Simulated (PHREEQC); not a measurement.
Model water analysis in mmol/kgw, 45 °C, pH 7.82:

```json
[
 {"constituent": "Na", "mmol/kgw": "136"},
 {"constituent": "K", "mmol/kgw": "3.32"},
 {"constituent": "Ca", "mmol/kgw": "3.06"},
 {"constituent": "Mg", "mmol/kgw": "27.9"},
 {"constituent": "Cl", "mmol/kgw": "179"},
 {"constituent": "S(6)", "mmol/kgw": "8.29"},
 {"constituent": "Alkalinity (meq/kgw)", "mmol/kgw": "0.0162"},
 {"constituent": "Sr", "mmol/kgw": "0.525"}
]
```

Valence states are taken as typed.

The numbers come from PHREEQC with the Pitzer model, pitzer.dat.

Question: The ionic strength comes out as 0.239 mol/kgw. What activity coefficients do HCO3-, Mg+2, Ca+2, Cl-, K+ get?

Answer: HCO3- 0.71, Mg+2 0.28, Ca+2 0.26, Cl- 0.70, K+ 0.72. Single-ion values are on the MacInnes scale.

Precipitation was switched off in this run. Examples of supersaturated solids here: Celestite. Others may be too. Away from 25 °C the constants follow the database's enthalpies or fits; those with neither stay at their 25 °C values.
